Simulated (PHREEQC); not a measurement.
**Alkaline etch or developer: speciation**

Solution (91 °C): 0.2 mmol/kgw TMAH, 0.00098 mmol/kgw K2SiO3 and 0.011 mmol/kgw Na2CO3. Closed to the air; pH follows from the charge balance.

All values are PHREEQC results (ion-association model, phreeqc.dat), not measurements.

**Question.** Give the saturation index SI = log(IAP/K) of SiO2(a) (SiO2), Chalcedony (SiO2), Quartz (SiO2), before anything precipitates. Which could form?

**Answer.** SiO2(a) -3.88; Chalcedony -3.22; Quartz -2.96. All of them are undersaturated. (pH 8.71.)

(CH3)4N+ isn't in the database: it is added as a free cation with an ion size of 4 Å. Constants without temperature data keep their 25 °C values here.

A positive SI says that a solid can form, not how fast.
